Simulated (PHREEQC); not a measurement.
Make-up at 28 °C: 98 mmol/kgw Pb(NO3)2, 0.25 mmol/kgw HCl and 38 mmol/kgw Na2SO4. Closed to the air; pH follows from the charge balance.

Computed with PHREEQC (ion-association model, phreeqc.dat).

Task: Give the saturation index SI = log(IAP/K) of Pb(OH)2 (Pb(OH)2), Anglesite (PbSO4), before anything precipitates. Which could form?

Result: Pb(OH)2 -2.29; Anglesite +3.40. Supersaturated: Anglesite. (pH 3.82.)
